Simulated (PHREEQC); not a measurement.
**City or well water (model solution)**

Synthetic water in mg/kgw, 5.3 °C, pH 7.16, pe 9.9:

```
constituent         mg/kgw
------------------  ------
Na                    50.8
K                   0.0383
Ca                    55.6
Mg                    27.3
Cl                    9.91
S(6) as SO4            291
Alkalinity as HCO3      62
Pb                    3.61
Li                    0.54
```

Valence states are taken as typed.

The numbers come from PHREEQC with the ion-association model, phreeqc.dat.

Q: Give the saturation index SI = log(IAP/K) of Gypsum (CaSO4:2H2O), Cerussite (PbCO3), Anglesite (PbSO4), Pb(OH)2 (Pb(OH)2), before anything precipitates. Which could form?

A: Gypsum -1.26; Cerussite +1.18; Anglesite -0.61; Pb(OH)2 -0.31. Supersaturated: Cerussite. (pH 7.16.)

Away from 25 °C the constants follow the database's enthalpies or fits; those with neither stay at their 25 °C values.

A positive SI says that a solid can form, not how fast.
